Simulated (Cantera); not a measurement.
## Premixed flame

A freely propagating, adiabatic, planar premixed flame of C2H6 : O2 : N2 = 1 : 2.5 : 8.75 (molar parts), equivalence ratio 1.4, unburnt at 625 K and 500000 Pa; mixture-averaged transport, grid criteria slope 0.08 and curve 0.16, no radiation.

Computed with Cantera and GRI-Mech 3.0 (53 species, 325 reactions). Burning velocities carry a grid error of a few per cent, more on coarse grids.

```
z (mm)   T (K)  u (m/s)   x C2H6      x O2    x HCO      x NO     x H2    x HCN
-------  -----  -------  -------  --------  -------  --------  -------  -------
-0.257     625    0.851   0.0814     0.203    <1e-8     <1e-8  0.00342    <1e-8
-0.171     629    0.860   0.0809     0.202    <1e-8     <1e-8  0.00869  1.58e-8
-0.129     643    0.885   0.0801     0.199    <1e-8   4.06e-8   0.0146  9.82e-8
-0.0857    730     1.02   0.0764     0.189    <1e-8   3.52e-7   0.0251  8.71e-7
-0.0429   1155     1.68   0.0505     0.140  5.86e-7   5.11e-6   0.0406  7.17e-6
-0.0214   1557     2.33   0.0194    0.0918  1.86e-5   1.40e-5   0.0485  1.65e-5
0         1931     2.96  0.00131    0.0435  4.11e-5   2.79e-5   0.0521  3.32e-5
0.0214    2137     3.30  1.35e-5    0.0162  2.07e-5   5.05e-5   0.0512  5.24e-5
0.0429    2217     3.42  4.72e-7   0.00573  7.77e-6   7.60e-5   0.0508  5.83e-5
0.0857    2263     3.48    <1e-8  0.000922  1.27e-6  0.000113   0.0520  4.51e-5
0.171     2287     3.50    <1e-8  0.000180  4.01e-7  0.000142   0.0535  2.22e-5
0.343     2305     3.53    <1e-8   7.86e-5  2.63e-7  0.000158   0.0541  8.10e-6
0.686     2319     3.55    <1e-8   3.34e-5  1.72e-7  0.000164   0.0543  2.59e-6
```
x: mole fraction of selected species; z is measured from the peak of heat release.

The laminar burning velocity is 84.7 cm/s. The thermal thickness is 0.0857 mm. The peak x(HCO) is 4.24e-5 and the peak x(H2) is 0.0544. The peak x(HCN) is 5.84e-5 and the grid points is 148.
